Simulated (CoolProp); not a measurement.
A single-stage vapour-compression cycle with the fluid: evaporating at 313.15 K (dew point), condensing at 368.15 K (bubble point), superheat 8 K, subcooling 2 K, compressor efficiency 0.7, no pressure losses. The same conditions are run with several fluids, on thermodynamics alone (safety and materials aside).

The numbers come from the reference Helmholtz-energy equation of state of each fluid (isopentane: Lemmon 2006; diethyl ether: Thol 2014; R1336mzz(Z): McLinden 2020; propyne: Polt 1992; acetone: Lemmon 2006; R123: Younglove 1994) in CoolProp. The equations of Platzer and Polt are older, rougher fits.

```tsv
fluid	cooling COP	pressure ratio	discharge temperature (K)	refrigerating effect (kJ/kg)	volumetric capacity (kJ/m³)
isopentane	[?]	4.27	[?]	[?]	928
diethyl ether	[?]	4.74	372.6	235	841
R1336mzz(Z)	2.88	4.90	368.3	99.1	825
propyne	2.89	3.45	402.0	305	[?]
acetone	[?]	5.78	407.7	410	[?]
R123	3.12	4.54	380.6	114	1060
```

Fill in the missing entries.


- isopentane, cooling COP: 2.97
- isopentane, discharge temperature (K): 368.5
- isopentane, refrigerating effect (kJ/kg): 215
- diethyl ether, cooling COP: 3.05
- propyne, volumetric capacity (kJ/m³): 4630
- acetone, cooling COP: 3.42
- acetone, volumetric capacity (kJ/m³): 522
